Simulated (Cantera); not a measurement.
A perfectly stirred reactor is fed with C₂H₆ : O₂ : N₂ = 1 : 6.36 : 23.9 (molar parts), equivalence ratio 0.55, at 1000000 Pa; it is adiabatic with a 450 K inlet, and is followed from long to short residence time, starting on the burning branch (τ in s: 0.028, 0.013, 0.0057, 0.0025, 0.0011, 0.00051, 0.00023, 0.0001, 4.6e-05).

Computed with Cantera and GRI-Mech 3.0 (53 species, 325 reactions).

Task: What does this change do: 0.71 parts CO2 added?

Result: 
```tsv
quantity	before	after
blow-out, bracketed by the residence times tried	burning at 0.230 ms, out at 0.100 ms	burning at 0.510 ms, out at 0.230 ms
x(C₂H₆) at τ = 28.0 ms	1.96e-6	2.37e-6
x(O₂) at τ = 28.0 ms	0.0901	0.0882
x(H₂O) at τ = 28.0 ms	0.0942	0.0922
x(CH₂CO) at τ = 28.0 ms	4.12e-6	5.03e-6
x(O) at τ = 28.0 ms	2.08e-5	1.78e-5
x(C₂H₆) at τ = 1.10 ms	2.17e-5	2.73e-5
x(O₂) at τ = 1.10 ms	0.0914	0.0898
x(H₂O) at τ = 1.10 ms	0.0935	0.0914
x(CH₂CO) at τ = 1.10 ms	4.15e-5	5.09e-5
x(O) at τ = 1.10 ms	0.000126	0.000106
```
